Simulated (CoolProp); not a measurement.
Values from CoolProp's reference Helmholtz-energy equation of state, Akasaka 2012.

Q: For CF3OCH3 (HFE-143m), give the phase and the Z, expansivity (1/kK), fugacity coefficient at 420 K and 0.405 MPa; 420 K and 1.42 MPa; 420 K and 1.62 MPa.

A: 
- 420 K and 0.405 MPa: gas; Z 0.972, expansivity 2.64, fugacity coefficient 0.972
- 420 K and 1.42 MPa: gas; Z 0.896, expansivity 3.48, fugacity coefficient 0.904
- 420 K and 1.62 MPa: gas; Z 0.881, expansivity 3.69, fugacity coefficient 0.891
